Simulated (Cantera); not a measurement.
Input: 1 mol SiC, 0.052 mol CO2, a varied amount of N2, at 1200 °C and 30.0 Pa.

These are equilibrium values from Cantera (NASA tables, ideal gas, pure condensed phases), not measurements of a reactor. Candidate condensed phases: C, Si, SiC, SiO2, Si2N2O, Si3N4; 34 gas species. N2 is the only nitrogen source here; it is nearly inert below about 1500 K, so the nitride shown seldom forms there in practice. Mutual solubility and eutectic melting of coexisting phases are not modelled. Rates play no part.

x: gas mole fraction; n: condensed amount in mol.

| n(N2) (mol) | x N2 | x CO | x SiO | x Si | x SiN | x Si2N | x Si2C | n SiC(s) | n Si2N2O(s) |
|---|---|---|---|---|---|---|---|---|---|
| 6 | 0.984 | 0.0135 | 0.00220 | 1.16e-6 | 2.87e-8 | 2.64e-9 | 1.42e-9 | 0.970 | 0.00840 |
| 7.7 | 0.988 | 0.0105 | 0.00202 | 1.26e-6 | 3.13e-8 | 3.13e-9 | 1.55e-9 | 0.971 | 0.00686 |
| 10 | 0.990 | 0.00797 | 0.00184 | 1.38e-6 | 3.43e-8 | 3.75e-9 | 1.69e-9 | 0.972 | 0.00496 |
| 13 | 0.992 | ? | ? | ? | 3.76e-8 | ? | ? | 0.973 | ? |
| 17 | 0.994 | 0.00456 | 0.00152 | 1.66e-6 | 4.13e-8 | 5.43e-9 | 2.03e-9 | 0.974 | 0 |
| 21 | 0.995 | 0.00370 | 0.00123 | 1.66e-6 | 4.13e-8 | 5.43e-9 | 2.03e-9 | 0.974 | 0 |
| 27 | 0.996 | ? | ? | 1.66e-6 | 4.13e-8 | 5.43e-9 | 2.03e-9 | 0.974 | 0 |
| 35 | 0.997 | 0.00222 | 0.000740 | 1.66e-6 | 4.13e-8 | 5.43e-9 | 2.03e-9 | 0.974 | 0 |
| 46 | 0.998 | 0.00169 | 0.000563 | 1.65e-6 | 4.13e-8 | 5.43e-9 | 2.03e-9 | 0.974 | 0 |
| 59 | 0.998 | 0.00132 | 0.000439 | 1.65e-6 | 4.13e-8 | 5.43e-9 | 2.03e-9 | 0.974 | 0 |

Problem. Some entries are withheld; supply them.

Solution. 
- 13, x CO: 0.00606
- 13, x SiO: 0.00167
- 13, x Si: 1.51e-6
- 13, x Si2N: 4.50e-9
- 13, x Si2C: 1.85e-9
- 13, n Si2N2O(s): 0.00270
- 27, x CO: 0.00288
- 27, x SiO: 0.000958
